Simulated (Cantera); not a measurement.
Input: 1 mol C2H5OH, 0.9 mol H2O, 9.7 mol N2, equilibrated at 15.0 Pa.

Method: chemical equilibrium by Gibbs-energy minimisation in Cantera with the NASA 1993 tables (ideal gas, pure condensed phases). Candidate condensed phases: C, C6H6, C7H8, C8H18, H2O; 136 gas species. Kinetics and transport are ignored. All values below are at 1148 K.

Base state: N2 0.626, H2 0.252, CO 0.123, HCN 1.62e-5 (mole fractions); condensed: C(graphite).

**Question.** What changes in the equilibrium state with this change: C2H5OH replaced by C?

**Answer.** 
```
species            before    after
----------------  -------  -------
N2                  0.626    0.843
CO                  0.123   0.0783
H2                  0.252   0.0783
HCN               1.62e-5  1.05e-5
C(graphite), mol   0.0997   0.0999
```
